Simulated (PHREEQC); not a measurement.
PHREEQC input (ion-association model, wateq4f.dat):

```
SOLUTION 1
  temp 70
  units mol/kgw
  pH 7 charge
  Br 0.166
  Ca 0.083
END
```

Output (species under 1e-12 mol/kgw left out):

```
Initial solution 1.

-----------------------------Solution composition------------------------------

	Elements           Molality       Moles

	Br                1.660e-01   1.660e-01
	Ca                8.300e-02   8.300e-02

----------------------------Description of solution----------------------------

                                       pH  =   6.370      Charge balance
                                       pe  =   4.000
                        Activity of water  =   0.996
                 Ionic strength (mol/kgw)  =   2.490e-01
                       Mass of water (kg)  =   1.000e+00
                 Total alkalinity (eq/kg)  =  -1.908e-17
                       Temperature (°C)  =  70.00
                  Electrical balance (eq)  =  -1.213e-13
 Percent error, 100*(Cat-|An|)/(Cat+|An|)  =  -0.00
                               Iterations  =   4
                                  Total H  = 1.110124e+02
                                  Total O  = 5.550622e+01

----------------------------Distribution of species----------------------------

                                               Log       Log       Log    mole V
   Species          Molality    Activity  Molality  Activity     Gamma  cm³/mol

   H+              5.509e-07   4.267e-07    -6.259    -6.370    -0.111      0.00
   OH-             5.388e-07   3.597e-07    -6.269    -6.444    -0.175     (0)
   H2O             5.551e+01   9.958e-01     1.744    -0.002     0.000     18.43
Br            1.660e-01
   Br-             1.660e-01   1.191e-01    -0.780    -0.924    -0.144     (0)
Ca            8.300e-02
   Ca+2            8.300e-02   2.262e-02    -1.081    -1.646    -0.565     (0)
   CaOH+           1.206e-08   8.760e-09    -7.919    -8.057    -0.139     (0)

------------------------------Saturation indices-------------------------------

  Phase               SI** log IAP   log K(343 K,   1 atm)

  H2(g)           -20.74    -24.06   -3.32  H2
  H2O(g)           -0.50     -0.00    0.50  H2O
  O2(g)           -28.56    -31.65   -3.09  O2
  Portlandite      -8.73     11.09   19.82  Ca(OH)2

**For a gas, SI = log10(fugacity). Fugacity = pressure * phi / 1 atm.
  For ideal gases, phi = 1.
```

No solid was allowed to form. Away from 25 °C the constants follow the database's enthalpies or fits; those with neither stay at their 25 °C values. Rows of some solids may be left out of the saturation table. The pe isn't typed and stays at its default of 4, so the indices of metals, sulfur and redox gases mean little. Solids whose constants lack an enthalpy keep their 25 °C log K in the table.
